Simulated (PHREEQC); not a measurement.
**Brine (model solution)**

A solution holds 4.9 mol NaOH, 0.083 mol Na2B4O7 and 0.27 mol NaCl per kg of water, at 20 °C. Closed to the air; pH follows from the charge balance.

Computed with PHREEQC (Pitzer model, pitzer.dat).

Q: Give the saturation index SI = log(IAP/K) of Halite (NaCl), NaBO2:4H2O (NaBO2:4H2O), before anything precipitates. Which could form?

A: Halite -1.70; NaBO2:4H2O -0.80. All of them are undersaturated. (pH 15.09.)

In brines, pH and single-ion activities rest on the MacInnes convention.
